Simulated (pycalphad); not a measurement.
# Phase fractions of Al-1.2Si-6.71Cu (at.%)

CALPHAD calculation (pycalphad, COST 507 light-alloy database (1999)), 1 atm. The data set is of 1999 and partly superseded. Not assessed as a whole: an extrapolation from subsystems, which can miss ternary compounds. Amounts are mole fractions of atoms.

```tsv
T (°C)	LIQUID	FCC_A1	ALCU_THETA	DIAMOND_A4
627	1.000	-	-	-
577	[?]	[?]	-	-
527	0.171	0.759	0.070	-
477	-	0.824	0.170	0.006
427	-	0.807	0.184	0.009
377	-	0.798	0.192	0.010
327	-	0.793	0.196	0.011
277	-	[?]	[?]	0.012
227	-	0.788	0.200	0.012
```

### Question
Some entries are withheld; supply them.

### Answer

- 577, LIQUID: 0.529
- 577, FCC_A1: 0.471
- 277, FCC_A1: 0.790
- 277, ALCU_THETA: 0.199

Database names, with the compositions (at.%) that they take in these runs: ALCU_THETA: Al 67 Cu 32. FCC_A1 is fcc; DIAMOND_A4 is diamond (Si).
